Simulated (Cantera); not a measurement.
A Cantera script and what it prints.

```python
import numpy as np
import cantera as ct

gas_names = """
    C CCL CCL2 CCL3 CCL4 CH CHCL CHCL3 CH2 CH2CL2 CH3 CH3CL CH4 C2 C2CL2 C2CL4 C2CL6 C2H C2HCL
    C2H2,acetylene C2H2,vinylidene C2H3,vinyl C2H4 C2H5 C2H6 C3 C3H3,propargyl C3H4,allene C3H4,propyne
    C3H4,cyclo- C3H5,allyl C3H6,propylene C3H6,cyclo- C3H7,n-propyl C3H7,i-propyl C3H8 C4 C4H2
    C4H4,1,3-cyclo- C4H6,butadiene C4H6,2-butyne C4H6,cyclo- C4H8,1-butene C4H8,cis2-buten
    C4H8,tr2-butene C4H8,isobutene C4H8,cyclo- C4H9,n-butyl C4H9,i-butyl C4H9,s-butyl C4H9,t-butyl
    C4H10,isobutane C4H10,n-butane C5 C5H6,1,3cyclo- C5H8,cyclo- C5H10,1-pentene C5H10,cyclo-
    C5H11,pentyl C5H11,t-pentyl C5H12,n-pentane C5H12,i-pentane CH3C(CH3)2CH3 C6H2 C6H5,phenyl C6H6
    C6H10,cyclo- C6H12,1-hexene C6H12,cyclo- C6H13,n-hexyl C7H7,benzyl C7H8 C7H14,1-heptene
    C7H15,n-heptyl C7H16,n-heptane C8H8,styrene C8H10,ethylbenz C8H16,1-octene C8H17,n-octyl
    C8H18,isooctane C8H18,n-octane C9H19,n-nonyl C10H8,naphthale C10H21,n-decyl C12H9,o-bipheny
    C12H10,bipheny CL CL2 H HCL H2 Si SiC SiC2 SiC4H12 SiCL SiCL2 SiCL3 SiCL4 SiH SiHCL3 SiH2 SiH2CL2
    SiH3 SiH3CL SiH4 Si2 Si2C Si3
""".split()
cond_names = """
    C(gr) C6H6(L) C7H8(L) C8H18(L),n-octa Si(cr) Si(L) SiC(b)
""".split()


def load(file, names, dense=False):
    # The tables refer to 1 bar. Condensed volumes are neglected.
    table = {s.name: s for s in ct.Species.list_from_file(file)}
    out = []
    for n in names:
        d = dict(table[n].input_data)
        d["thermo"] = dict(d["thermo"], **{"reference-pressure": 1e5})
        if dense:
            d["equation-of-state"] = {"model": "constant-volume", "density": "1e6 g/cm^3"}
        out.append(ct.Species.from_dict(d))
    return out


gas = ct.Solution(thermo="ideal-gas", species=load("nasa_gas.yaml", gas_names))
cond = {s.name: ct.Solution(thermo="fixed-stoichiometry", species=[s], name=s.name)
        for s in load("nasa_condensed.yaml", cond_names, dense=True)}
atoms = {
    'SiH4': {'Si': 1, 'H': 4},
    'C2H2': {'C': 2, 'H': 2},
    'H2': {'H': 2},
    'HCl': {'H': 1, 'CL': 1},
}
top_T = {'C(gr)': 4500, 'SiC(b)': 3050}  # K; cautious upper limits of use, not melting points


def equilibrate(T, P, feed):
    n = {}
    for name, mol in feed.items():
        for a, k in atoms[name].items():
            n[a] = n.get(a, 0.0) + k * mol
    gas.TPX = T, P, n
    mass = sum(n.values()) * gas.mean_molecular_weight
    gas.equilibrate("TP")
    valid = [c for c in cond.values() if c.min_temp <= T <= top_T.get(c.name, c.max_temp)]
    mix = ct.Mixture([(gas, mass / gas.mean_molecular_weight)] + [(c, 0.0) for c in valid])
    mix.T, mix.P = T, P
    mix.equilibrate("TP", solver="vcs", rtol=1e-11, max_steps=5000)
    return mix


results = []
feed = {'SiH4': 1, 'C2H2': 0.33, 'H2': 5.2, 'HCl': 0.26}  # mol
T = 1600  # K
P = 10000  # Pa
mix = equilibrate(T, P, feed)
results.append((T, P, feed, dict(zip(mix.species_names, mix.species_moles))))
print(gas.report(threshold=0.0001))
for i in range(1, mix.n_phases):
    print(f"{mix.phase(i).name:16s} {mix.phase_moles(i):12.5e} mol")
```

Output:

```
       temperature   1600 K
          pressure   10000 Pa
           density   0.0024384 kg/m^3
  mean mol. weight   3.2439 kg/kmol
   phase of matter   gas

                          1 kg             1 kmol
                     ---------------   ---------------
          enthalpy        1.1319e+07        3.6719e+07  J
   internal energy        7.2185e+06        2.3416e+07  J
           entropy             62736        2.0351e+05  J/K
    Gibbs function       -8.9058e+07       -2.8889e+08  J
 heat capacity c_p             10132             32868  J/K
 heat capacity c_v            7569.2             24553  J/K

                      mass frac. Y      mole frac. X     chem. pot. / RT
                     ---------------   ---------------   ---------------
                 H        5.2598e-05        0.00016927           -10.563
               HCL           0.31198          0.027758           -38.425
                H2           0.60239           0.96927           -21.127
             SiCL2           0.08362         0.0027403           -60.471
     [ +105 minor]         0.0019652        5.9617e-05

C(gr)             0.00000e+00 mol
Si(cr)            3.18242e-01 mol
SiC(b)            6.59987e-01 mol
```

These are equilibrium values from Cantera (NASA tables, ideal gas, pure condensed phases), not measurements of a reactor. Mutual solubility and eutectic melting of coexisting phases are not modelled. The tables' values for SiCl3 are old estimates; treat these amounts as uncertain.
